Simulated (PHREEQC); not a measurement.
Consider water at 20 °C with 1.9 mol/kgw MgCl2, 0.53 mol/kgw MgSO4 and 0.34 mol/kgw NaCl. Closed to the air; pH follows from the charge balance.

The numbers come from PHREEQC with the Pitzer model, pitzer.dat.

### Question
Give the saturation index SI = log(IAP/K) of Mirabilite (Na2SO4:10H2O), Epsomite (MgSO4:7H2O), before anything precipitates. Which could form?

### Answer
Mirabilite -2.37; Epsomite -0.29. All of them are undersaturated.
